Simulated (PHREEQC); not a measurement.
2.7 mol of Quartz (SiO2) reacts with 1 kg of water at 25 °C by the database's rate law, with 0.99 m² per mol, salt factor 1. O2 is buffered at 0.21 atm. No CO2 enters from the air. Nothing may precipitate in this run.

All values are PHREEQC results (ion-association model, phreeqc.dat), not measurements.

| time (s) | dissolved Si (mol/kgw) | SI of Quartz |
|---|---|---|
| 7000 | 3.80e-10 | -5.44 |
| 11100 | 6.03e-10 | -5.24 |
| 17600 | 9.56e-10 | -5.04 |
| 27900 | 1.52e-9 | -4.84 |
| 44200 | 2.40e-9 | -4.64 |
| 70000 | 3.80e-9 | -4.44 |
| 111000 | 6.03e-9 | -4.24 |
| 176000 | 9.56e-9 | -4.04 |
| 279000 | 1.52e-8 | -3.84 |
| 442000 | 2.40e-8 | -3.64 |
| 700000 | 3.80e-8 | -3.44 |
| 1110000 | 6.03e-8 | -3.24 |
| 1760000 | 9.55e-8 | -3.04 |
| 2790000 | 1.51e-7 | -2.84 |
| 4420000 | 2.40e-7 | -2.64 |
| 7000000 | 3.79e-7 | -2.44 |
